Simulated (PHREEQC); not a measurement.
Predominance of Ag at 25 °C: total Ag 0.002 mol/kgw, in an inert sodium salt; pH is set by adding NaOH or an inert acid, and the ionic strength runs from 0.11 to 0.25 mol/kgw over the map. No CO2 enters from the air. The second axis is pe, inside the stability field of water, with full redox equilibrium. Only these solids could form: Ag2O, AgMetal.  Each point names the form that holds most of the Ag.

The numbers come from PHREEQC with the ion-association model, wateq4f.dat.

Which form predominates at each of these points? (1) pH 1, pe 14 (Eh 0.83 V); (2) pH 4, pe 2 (Eh 0.12 V); (3) pH 3, pe 0.5 (Eh 0.03 V); (4) pH 3, pe 15.5 (Eh 0.92 V).

(1) Ag+; (2) AgMetal (solid); (3) AgMetal (solid); (4) Ag+.

Phases and species missing from the database can't appear, and slow reactions may keep a real system off this map.
